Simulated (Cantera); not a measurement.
## Ignition delay

Mixture: C2H4 : O2 : N2 = 1 : 6.82 : 25.6 (molar parts), at 100000 Pa, adiabatic and at constant pressure. Ignition delay is the time to a rise of 400 K.

Computed with Cantera and GRI-Mech 3.0 (53 species, 325 reactions). GRI-Mech 3.0 was tuned for natural gas; its chemistry of ethylene as a main component is partial and can be far from experiment.

```json
[
 {"T0 (K)": "1123", "delay (ms)": "2.07"},
 {"T0 (K)": "1198", "delay (ms)": "0.363"},
 {"T0 (K)": "1273", "delay (ms)": "0.160"},
 {"T0 (K)": "1348", "delay (ms)": "0.0946"},
 {"T0 (K)": "1423", "delay (ms)": "0.0635"},
 {"T0 (K)": "1498", "delay (ms)": "0.0458"},
 {"T0 (K)": "1573", "delay (ms)": "0.0346"}
]
```

```json
{
  "apparent activation energy between 1423 and 1573 K": "75 kJ/mol"
}
```
